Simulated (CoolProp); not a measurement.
The fluid at 284.74 K and 0.0187 MPa is throttled through a valve to 0.00929 MPa with no heat exchange. The same conditions are run with several fluids, on thermodynamics alone (safety and materials aside).

Model: reference Helmholtz-energy equation of state of each fluid (R1224YDZ: Akasaka 2023; R1132(E): Akasaka 2024; CHF3 (R23): Penoncello 2003; R245fa: Akasaka 2015; R114: Platzer 1990), in CoolProp. The equations of Platzer and Polt are older, rougher fits.

| fluid | temperature change (K) | final density (kg/m³) |
|---|---|---|
| R1224YDZ | -0.5 | 0.586 |
| R1132(E) | -0.2 | 0.252 |
| CHF3 (R23) | -0.1 | 0.275 |
| R245fa | -0.3 | 0.529 |
| R114 | -0.2 | 0.673 |
